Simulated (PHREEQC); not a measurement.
Part of a PHREEQC output (ion-association model, phreeqc.dat) (species under 1e-09 mol/kgw left out):

```
Initial solution 1.

-----------------------------Solution composition------------------------------

	Elements           Molality       Moles

	K                 1.600e-03   1.600e-03
	Na                2.100e-01   2.100e-01
	P                 1.600e-03   1.600e-03
	Si                5.600e-05   5.600e-05

----------------------------Description of solution----------------------------

                                       pH  =  13.159      Charge balance
                                       pe  =   4.000
    Specific Conductance (µS/cm,  25°C)  = 40486
                        Density (g/cm³)  =   1.00651
                               Volume (L)  =   1.00204
                        Activity of water  =   0.993
                 Ionic strength (mol/kgw)  =   2.163e-01
                       Mass of water (kg)  =   1.000e+00
                 Total alkalinity (eq/kg)  =   2.100e-01
                       Temperature (°C)  =  25.00
                  Electrical balance (eq)  =  -1.528e-15
 Percent error, 100*(Cat-|An|)/(Cat+|An|)  =  -0.00
                               Iterations  =  11
                                  Total H  = 1.112194e+02
                                  Total O  = 5.571959e+01

----------------------------Distribution of species----------------------------

                                               Log       Log       Log    mole V
   Species          Molality    Activity  Molality  Activity     Gamma  cm³/mol

   OH-             2.067e-01   1.448e-01    -0.685    -0.839    -0.155     -3.46
   H2O             5.551e+01   9.929e-01     1.744    -0.003     0.000     18.07
K             1.600e-03
   K+              1.600e-03   1.129e-03    -2.796    -2.947    -0.151      9.36
   KHPO4-          3.365e-08   2.494e-08    -7.473    -7.603    -0.130     38.77
Na            2.100e-01
   Na+             2.100e-01   1.562e-01    -0.678    -0.806    -0.128     -0.91
   NaHPO4-         4.656e-06   3.451e-06    -5.332    -5.462    -0.130     49.01
P             1.600e-03
   PO4-3           1.556e-03   7.361e-05    -2.808    -4.133    -1.325    -19.77
   HPO4-2          3.909e-05   1.133e-05    -4.408    -4.946    -0.538      8.35
   NaHPO4-         4.656e-06   3.451e-06    -5.332    -5.462    -0.130     49.01
   KHPO4-          3.365e-08   2.494e-08    -7.473    -7.603    -0.130     38.77
Si            5.600e-05
   H2SiO4-2        3.909e-05   1.181e-05    -4.408    -4.928    -0.520     (0)
   H3SiO4-         1.690e-05   1.204e-05    -4.772    -4.919    -0.147     28.38
   H4SiO4          5.392e-09   5.667e-09    -8.268    -8.247     0.022     52.08

------------------------------Saturation indices-------------------------------

  Phase               SI** log IAP   log K(298 K,   1 atm)

  Chalcedony       -4.69     -8.24   -3.55  SiO2
  H2(g)           -34.37    -37.47   -3.10  H2
  H2O(g)           -1.51     -0.00    1.50  H2O
  O2(g)           -14.56    -17.45   -2.89  O2
  Quartz           -4.26     -8.24   -3.98  SiO2
  SiO2(a)          -5.53     -8.24   -2.71  SiO2

**For a gas, SI = log10(fugacity). Fugacity = pressure * phi / 1 atm.
  For ideal gases, phi = 1.
```

What share of the P does its main species hold, and what mean charge does dissolved P carry?

PO4-3 holds 97 % of the P; over all its species the charge per P is -2.97.

No solid was allowed to form. Species that the database lacks are ignored. Rows of some solids may be left out of the saturation table. The pe isn't typed and stays at its default of 4, so the indices of metals, sulfur and redox gases mean little.
